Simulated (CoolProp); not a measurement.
CF3OCH3 (HFE-143m) at several states: Z from the reference equation and from simpler models built on Tc = 104.8 °C, pc = 36.45 bar, ω = 0.289; each cubic takes its own stable root.

Values from CoolProp's reference Helmholtz-energy equation of state, Akasaka 2012.

```
T (°C)  p (bar)   phase  reference  Redlich-Kwong  Soave-Redlich-Kwong  Peng-Robinson
------  -------  ------  ---------  -------------  -------------------  -------------
8.75       30.5  liquid     0.1127         0.1398               0.1337         0.1182
1.05       6.54  liquid    0.02456        0.03069              0.02924        0.02581
94.55        72  liquid     0.2686         0.3351               0.3308         0.2961
```
